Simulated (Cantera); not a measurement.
A perfectly stirred reactor is fed with C₂H₄ : O₂ : N₂ = 1 : 4.76 : 21.9 (molar parts), equivalence ratio 0.63, at 1.01 bar; it is adiabatic with a 525 K inlet, and is followed from long to short residence time, starting on the burning branch (τ in s: 0.16, 0.071, 0.031, 0.014, 0.006, 0.0026, 0.0011, 0.0005, 0.00022, 9.5e-05, 4.2e-05).

Model: GRI-Mech 3.0 (53 species, 325 reactions), integrated in Cantera. GRI-Mech 3.0 was tuned for natural gas; its chemistry of ethylene as a main component is partial and can be far from experiment.

What does this change do: 2 parts H2O added?


```tsv
quantity	before	after
blow-out, bracketed by the residence times tried	burning at 95.0 µs, out at 42.0 µs	burning at 0.220 ms, out at 95.0 µs
x(C₂H₄) at τ = 0.160 s	2.95e-6	4.12e-6
x(O₂) at τ = 0.160 s	0.0635	0.0592
x(H) at τ = 0.160 s	2.52e-5	1.51e-5
x(CO) at τ = 0.160 s	0.000552	0.000334
x(CH₂CO) at τ = 0.160 s	1.43e-6	1.83e-6
x(C₂H₄) at τ = 2.60 ms	3.25e-5	4.88e-5
x(O₂) at τ = 2.60 ms	0.0652	0.0609
x(H) at τ = 2.60 ms	0.000937	0.000633
x(CO) at τ = 2.60 ms	0.00612	0.00444
x(CH₂CO) at τ = 2.60 ms	2.08e-5	2.63e-5
```
